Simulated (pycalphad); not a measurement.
CALPHAD calculation (pycalphad, COST 507 light-alloy database (1999)), 1 atm. The database dates from 1999; later assessments differ in places, in temperatures and in the compounds included.

Molar enthalpy of Al-39.9Si (at.%) in equilibrium (SER reference):

```tsv
T (°C)	H (kJ/mol)	phases
2077	83.10	LIQUID
1927	78.61	LIQUID
1777	74.12	LIQUID
1627	69.63	LIQUID
1477	65.14	LIQUID
1327	60.65	LIQUID
1177	56.14	LIQUID
1102	53.89	LIQUID
1027	51.65	LIQUID
877	42.75	LIQUID + DIAMOND_A4
727	32.32	LIQUID + DIAMOND_A4
577	14.89	FCC_A1 + DIAMOND_A4
502	12.52	FCC_A1 + DIAMOND_A4
427	10.30	FCC_A1 + DIAMOND_A4
277	6.19	FCC_A1 + DIAMOND_A4
```

Cooling from 1027 °C to 577 °C, across the freezing range, releases 36.8 kJ/mol, or 1340 J/g. The slope is 30 J/(mol K) in the liquid and 32 J/(mol K) just below the solidus, where it includes any heat of precipitation. Liquidus 952 °C, solidus 577 °C. Changes were sought between steps of 75 K, so a narrower field can be missed.

FCC_A1 is fcc; DIAMOND_A4 is diamond (Si).
